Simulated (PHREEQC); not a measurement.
Part of a PHREEQC output (ion-association model, phreeqc.dat) (species under 1e-09 mol/kgw left out):

```
Initial solution 1.

-----------------------------Solution composition------------------------------

	Elements           Molality       Moles

	Cl                5.600e-02   5.600e-02
	Fe(2)             2.100e-02   2.100e-02
	Mg                2.200e-04   2.200e-04
	Na                6.600e-04   6.600e-04
	S(6)              2.155e-02   2.155e-02

----------------------------Description of solution----------------------------

                                       pH  =   1.441      Charge balance
                                       pe  =   4.000
    Specific Conductance (µS/cm,  25°C)  = 18806
                        Density (g/cm³)  =   1.00107
                               Volume (L)  =   1.00423
                        Activity of water  =   0.998
                 Ionic strength (mol/kgw)  =   1.036e-01
                       Mass of water (kg)  =   1.000e+00
                 Total alkalinity (eq/kg)  =  -5.600e-02
                       Temperature (°C)  =  25.00
                  Electrical balance (eq)  =   2.841e-14
 Percent error, 100*(Cat-|An|)/(Cat+|An|)  =   0.00
                               Iterations  =   8
                                  Total H  = 1.110684e+02
                                  Total O  = 5.559242e+01

----------------------------Distribution of species----------------------------

                                               Log       Log       Log    mole V
   Species          Molality    Activity  Molality  Activity     Gamma  cm³/mol

   H+              4.400e-02   3.625e-02    -1.357    -1.441    -0.084      0.00
   H2O             5.551e+01   9.976e-01     1.744    -0.001     0.000     18.07
Cl            5.600e-02
   Cl-             5.550e-02   4.241e-02    -1.256    -1.373    -0.117     18.34
   FeCl+           4.997e-04   3.894e-04    -3.301    -3.410    -0.108     (0)
Fe(2)         2.100e-02
   Fe+2            1.678e-02   6.652e-03    -1.775    -2.177    -0.402    -21.45
   FeSO4           2.837e-03   2.905e-03    -2.547    -2.537     0.010     18.97
   FeHSO4+         8.884e-04   6.923e-04    -3.051    -3.160    -0.108     (0)
   FeCl+           4.997e-04   3.894e-04    -3.301    -3.410    -0.108     (0)
Mg            2.200e-04
   Mg+2            1.793e-04   7.232e-05    -3.746    -4.141    -0.394    -21.13
   MgSO4           4.066e-05   4.164e-05    -4.391    -4.381     0.010      5.84
Na            6.600e-04
   Na+             6.520e-04   5.106e-04    -3.186    -3.292    -0.106     -1.09
   NaSO4-          7.995e-06   6.285e-06    -5.097    -5.202    -0.104     16.36
S(6)          2.155e-02
   HSO4-           1.111e-02   8.657e-03    -1.954    -2.063    -0.108     40.54
   SO4-2           6.667e-03   2.456e-03    -2.176    -2.610    -0.434     15.61
   FeSO4           2.837e-03   2.905e-03    -2.547    -2.537     0.010     18.97
   FeHSO4+         8.884e-04   6.923e-04    -3.051    -3.160    -0.108     (0)
   MgSO4           4.066e-05   4.164e-05    -4.391    -4.381     0.010      5.84
   NaSO4-          7.995e-06   6.285e-06    -5.097    -5.202    -0.104     16.36

------------------------------Saturation indices-------------------------------

  Phase               SI** log IAP   log K(298 K,   1 atm)

  H2(g)           -10.93    -14.03   -3.10  H2
  H2O(g)           -1.50     -0.00    1.50  H2O
  Halite           -6.23     -4.66    1.57  NaCl
  Melanterite      -2.58     -4.79   -2.21  FeSO4:7H2O
  O2(g)           -61.43    -64.32   -2.89  O2

**For a gas, SI = log10(fugacity). Fugacity = pressure * phi / 1 atm.
  For ideal gases, phi = 1.
```

Task: What share of the Mg does its main species hold, and what mean charge does dissolved Mg carry?

Result: Mg+2 holds 82 % of the Mg; over all its species the charge per Mg is 1.63.

No solid was allowed to form. Species that the database lacks are ignored. Rows of some solids may be left out of the saturation table. The pe isn't typed and stays at its default of 4, so the indices of metals, sulfur and redox gases mean little.
